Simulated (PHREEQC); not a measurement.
Part of a PHREEQC output (ion-association model, wateq4f.dat) (species under 1e-09 mol/kgw left out):

```
Initial solution 1.

-----------------------------Solution composition------------------------------

	Elements           Molality       Moles

	F                 2.031e-02   2.031e-02
	Si                2.600e-03   2.600e-03
	Tma               2.100e-04   2.100e-04

----------------------------Description of solution----------------------------

                                       pH  =   2.295      Charge balance
                                       pe  =   4.000
                        Activity of water  =   1.000
                 Ionic strength (mol/kgw)  =   8.272e-03
                       Mass of water (kg)  =   1.000e+00
                 Total alkalinity (eq/kg)  =  -2.010e-02
                       Temperature (°C)  =  25.00
                  Electrical balance (eq)  =  -9.727e-14
 Percent error, 100*(Cat-|An|)/(Cat+|An|)  =  -0.00
                               Iterations  =   8
                                  Total H  = 1.110226e+02
                                  Total O  = 5.550643e+01

----------------------------Distribution of species----------------------------

                                               Log       Log       Log    mole V
   Species          Molality    Activity  Molality  Activity     Gamma  cm³/mol

   H+              5.516e-03   5.071e-03    -2.258    -2.295    -0.037      0.00
   H2O             5.551e+01   9.998e-01     1.744    -0.000     0.000     18.07
F             2.031e-02
   HF              4.292e-03   4.300e-03    -2.367    -2.367     0.001     (0)
   SiF6-2          2.546e-03   1.756e-03    -2.594    -2.756    -0.161     (0)
   F-              6.228e-04   5.654e-04    -3.206    -3.248    -0.042     (0)
   H2F2            4.809e-05   4.818e-05    -4.318    -4.317     0.001     (0)
   HF2-            1.028e-05   9.329e-06    -4.988    -5.030    -0.042     (0)
Si            2.600e-03
   SiF6-2          2.546e-03   1.756e-03    -2.594    -2.756    -0.161     (0)
   H4SiO4          5.355e-05   5.365e-05    -4.271    -4.270     0.001     (0)
Tma           2.100e-04
   Tma+            2.100e-04   1.909e-04    -3.678    -3.719    -0.041     (0)

------------------------------Saturation indices-------------------------------

  Phase               SI** log IAP   log K(298 K,   1 atm)

  Chalcedony       -0.72     -4.27   -3.55  SiO2
  Cristobalite     -0.68     -4.27   -3.59  SiO2
  H2(g)           -12.59    -15.74   -3.15  H2
  H2O(g)           -1.51     -0.00    1.51  H2O
  O2(g)           -58.01    -60.90   -2.89  O2
  Quartz           -0.29     -4.27   -3.98  SiO2
  Silicagel        -1.25     -4.27   -3.02  SiO2
  SiO2(a)          -1.56     -4.27   -2.71  SiO2

**For a gas, SI = log10(fugacity). Fugacity = pressure * phi / 1 atm.
  For ideal gases, phi = 1.
```

Problem. What share of the F does its main species hold, and what mean charge does dissolved F carry?

Solution. SiF6-2 holds 75 % of the F; over all its species the charge per F is -0.28.

No solid was allowed to form. (CH3)4N+ isn't in the database: it is added as a free cation with an ion size of 4 Å. SiF6-2 is the database's only silicon fluoride. Rows of some solids may be left out of the saturation table. The pe isn't typed and stays at its default of 4, so the indices of metals, sulfur and redox gases mean little.
